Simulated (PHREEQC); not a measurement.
Predominance of Al at 25 °C: total Al 2e-05 mol/kgw, in an inert sodium salt; pH is set by adding NaOH or an inert acid, and the ionic strength runs from 0.10 to 0.67 mol/kgw over the map. No CO2 enters from the air. The second axis is log10 of total S(6) in mol/kgw; Al is present as Al, under 0.21 atm of O2. Solids allowed: Gibbsite, Basaluminite. Others were left out.  Each point names the form that holds most of the Al.

The numbers come from PHREEQC with the ion-association model, wateq4f.dat.

```
log total S(6) | pH from 1 to 13 in steps of 1
  -0.9 | 4  4  4  4  4  1  1  1  1  2  2  2  2
 -1.32 | 4  4  4  4  1  1  1  1  1  2  2  2  2
 -1.73 | 3  4  4  4  1  1  1  1  1  2  2  2  2
 -2.15 | 3  3  4  4  1  1  1  1  1  2  2  2  2
 -2.57 | 3  3  3  3  1  1  1  1  1  2  2  2  2
 -2.98 | 3  3  3  3  1  1  1  1  1  2  2  2  2
  -3.4 | 3  3  3  3  1  1  1  1  1  2  2  2  2
 -3.82 | 3  3  3  3  1  1  1  1  1  2  2  2  2
 -4.23 | 3  3  3  3  1  1  1  1  1  2  2  2  2
 -4.65 | 3  3  3  3  1  1  1  1  1  2  2  2  2
 -5.07 | 3  3  3  3  1  1  1  1  1  2  2  2  2
 -5.48 | 3  3  3  3  1  1  1  1  1  2  2  2  2
  -5.9 | 3  3  3  3  1  1  1  1  1  2  2  2  2
```

Key: 1 = Gibbsite (solid), 2 = Al(OH)4-, 3 = Al+3, 4 = AlSO4+.

Phases and species missing from the database can't appear, and slow reactions may keep a real system off this map.
